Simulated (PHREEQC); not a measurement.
Na2S is added in steps, without added water, to 1 kg of water holding 1 mmol/kgw HF, 0.044 mmol/kgw H2SiF6, 0.14 mmol/kgw HBF4 and 110 mmol/kgw HCl, at 20 °C. No oxygen is let in. CO2 from the air is kept out. Solids allowed: SiO2(a), Halite. Others were left out.

Base run: PHREEQC, ion-association model, phreeqc.dat. Each further column changes one thing. The table gives HF (mol/kgw).

```json
[
 {"Na2S added (mol)": "0", "base": "0.00180", "temperature from 20 to 50 °C": "0.00181", "HBF4 from 0.00014 to 7e-05 mol/kgw": "0.00152", "no solid may form": "0.00180"},
 {"Na2S added (mol)": "0.01833", "base": "0.00178", "temperature from 20 to 50 °C": "0.00181", "HBF4 from 0.00014 to 7e-05 mol/kgw": "0.00152", "no solid may form": "0.00178"},
 {"Na2S added (mol)": "0.03667", "base": "0.00174", "temperature from 20 to 50 °C": "0.00179", "HBF4 from 0.00014 to 7e-05 mol/kgw": "0.00149", "no solid may form": "0.00174"},
 {"Na2S added (mol)": "0.055", "base": "0.000765", "temperature from 20 to 50 °C": "0.000976", "HBF4 from 0.00014 to 7e-05 mol/kgw": "0.000628", "no solid may form": "0.000765"},
 {"Na2S added (mol)": "0.07333", "base": "2.58e-7", "temperature from 20 to 50 °C": "9.52e-7", "HBF4 from 0.00014 to 7e-05 mol/kgw": "2.15e-7", "no solid may form": "2.58e-7"},
 {"Na2S added (mol)": "0.09167", "base": "6.54e-8", "temperature from 20 to 50 °C": "2.41e-7", "HBF4 from 0.00014 to 7e-05 mol/kgw": "5.44e-8", "no solid may form": "6.54e-8"},
 {"Na2S added (mol)": "0.11", "base": "3.98e-9", "temperature from 20 to 50 °C": "1.49e-8", "HBF4 from 0.00014 to 7e-05 mol/kgw": "2.84e-9", "no solid may form": "3.98e-9"}
]
```

SiF6-2 is the database's only silicon fluoride. Real BF4- forms and hydrolyses slowly; the run takes it at equilibrium. At this temperature some constants are extrapolated from 25 °C, and those without enthalpy data are left unchanged.
